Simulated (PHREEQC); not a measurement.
PHREEQC input (ion-association model, phreeqc.dat):

```
SOLUTION 1
  temp 25
  units mmol/kgw
  pH 7 charge
  N(5) 30
  P 1.9
  K 1.9
END
```

Output (species under 1e-08 mol/kgw left out):

```
Initial solution 1.

-----------------------------Solution composition------------------------------

	Elements           Molality       Moles

	K                 1.900e-03   1.900e-03
	N(5)              3.000e-02   3.000e-02
	P                 1.900e-03   1.900e-03

----------------------------Description of solution----------------------------

                                       pH  =   1.603      Charge balance
                                       pe  =   4.000
    Specific Conductance (µS/cm,  25°C)  = 10962
                        Density (g/cm³)  =   0.99820
                               Volume (L)  =   1.00396
                        Activity of water  =   0.999
                 Ionic strength (mol/kgw)  =   3.046e-02
                       Mass of water (kg)  =   1.000e+00
                 Total alkalinity (eq/kg)  =  -3.000e-02
                       Temperature (°C)  =  25.00
                  Electrical balance (eq)  =  -2.458e-17
 Percent error, 100*(Cat-|An|)/(Cat+|An|)  =  -0.00
                               Iterations  =  11
                                  Total H  = 1.110462e+02
                                  Total O  = 5.560382e+01

----------------------------Distribution of species----------------------------

                                               Log       Log       Log    mole V
   Species          Molality    Activity  Molality  Activity     Gamma  cm³/mol

   H+              2.856e-02   2.495e-02    -1.544    -1.603    -0.059      0.00
   H2O             5.551e+01   9.989e-01     1.744    -0.000     0.000     18.07
K             1.900e-03
   K+              1.900e-03   1.604e-03    -2.721    -2.795    -0.074      9.13
N(5)          3.000e-02
   NO3-            3.000e-02   2.519e-02    -1.523    -1.599    -0.076     29.63
P             1.900e-03
   H3PO4           1.439e-03   1.449e-03    -2.842    -2.839     0.003     47.41
   H2PO4-          4.613e-04   3.944e-04    -3.336    -3.404    -0.068     33.38

------------------------------Saturation indices-------------------------------

  Phase               SI** log IAP   log K(298 K,   1 atm)

  H2(g)           -11.25    -14.36   -3.10  H2
  H2O(g)           -1.50     -0.00    1.50  H2O
  O2(g)           -60.78    -63.67   -2.89  O2

**For a gas, SI = log10(fugacity). Fugacity = pressure * phi / 1 atm.
  For ideal gases, phi = 1.
```

This is a speciation only: nothing precipitates in the calculation. Rows of some solids may be left out of the saturation table. The pe isn't typed and stays at its default of 4, so the indices of metals, sulfur and redox gases mean little.
